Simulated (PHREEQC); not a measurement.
Solution (10 °C): 0.0016 mol KH2PO4, 0.0001 mol Na2B4O7 and 0.0003 mol NaCl per kg of water. It is in equilibrium with CO2 at log p = -2 (atm). Otherwise closed; pH follows from the charge balance.

Model: ion-association model, wateq4f.dat, run in PHREEQC.

```csv
quantity,before,after
pH,5.83,6.97
ionic strength (mol/kgw),0.00217,0.00210
CO2 (mol/kgw),0.000538,0.000538
HCO3- (mol/kgw),0.000132,0.00180
H2BO3- (mol/kgw),1.24e-7,1.67e-6
NaHCO3 (mol/kgw),3.37e-8,4.58e-7
SI of Nahcolite (NaHCO3),-6.53,-5.40
SI of Halite (NaCl),-8.41,-8.41
```

Which change was made?
A. diluted 10-fold with water
B. KH2PO4 replaced by KOH at the same molality
C. temperature from 10 to 5 °C
D. Na2B4O7 from 0.0001 to 0.00011 mol/kgw
E. NaCl from 0.0003 to 0.0006 mol/kgw

B, KH2PO4 replaced by KOH at the same molality

Precipitation was switched off in this run. H3PO4, which wateq4f.dat lacks, is added to it with the constant of phreeqc.dat. At this temperature some constants are extrapolated from 25 °C, and those without enthalpy data are left unchanged.
